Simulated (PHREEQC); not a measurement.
PHREEQC input (ion-association model, phreeqc.dat):

```
SOLUTION 1
  temp 25
  units mmol/kgw
  pH 7 charge
  S(6) 33
END
```

Output:

```
Initial solution 1.

-----------------------------Solution composition------------------------------

	Elements           Molality       Moles

	S(6)              3.300e-02   3.300e-02

----------------------------Description of solution----------------------------

                                       pH  =   1.427      Charge balance
                                       pe  =   4.000
    Specific Conductance (µS/cm,  25°C)  = 15594
                        Density (g/cm³)  =   0.99922
                               Volume (L)  =   1.00402
                        Activity of water  =   0.999
                 Ionic strength (mol/kgw)  =   5.499e-02
                       Mass of water (kg)  =   1.000e+00
                 Total alkalinity (eq/kg)  =  -6.600e-02
                       Temperature (°C)  =  25.00
                  Electrical balance (eq)  =   3.093e-13
 Percent error, 100*(Cat-|An|)/(Cat+|An|)  =   0.00
                               Iterations  =   9
                                  Total H  = 1.110784e+02
                                  Total O  = 5.563822e+01

----------------------------Distribution of species----------------------------

                                               Log       Log       Log    mole V
   Species          Molality    Activity  Molality  Activity     Gamma  cm³/mol

   H+              4.399e-02   3.739e-02    -1.357    -1.427    -0.071      0.00
   OH-             3.358e-13   2.703e-13   -12.474   -12.568    -0.094     -3.86
   H2O             5.551e+01   9.987e-01     1.744    -0.001     0.000     18.07
H(0)          1.955e-14
   H2              9.773e-15   9.897e-15   -14.010   -14.004     0.005     28.61
O(0)          0.000e+00
   O2              0.000e+00   0.000e+00   -64.378   -64.372     0.005     30.40
S(6)          3.300e-02
   HSO4-           2.201e-02   1.795e-02    -1.657    -1.746    -0.088     40.46
   SO4-2           1.099e-02   4.938e-03    -1.959    -2.306    -0.348     15.28

------------------------------Saturation indices-------------------------------

  Phase               SI** log IAP   log K(298 K,   1 atm)

  H2(g)           -10.90    -14.00   -3.10  H2
  H2O(g)           -1.50     -0.00    1.50  H2O
  O2(g)           -61.48    -64.37   -2.89  O2

**For a gas, SI = log10(fugacity). Fugacity = pressure * phi / 1 atm.
  For ideal gases, phi = 1.
```

This is a speciation only: nothing precipitates in the calculation. Species that the database lacks are ignored. Rows of some solids may be left out of the saturation table. The pe isn't typed and stays at its default of 4, so the indices of metals, sulfur and redox gases mean little.
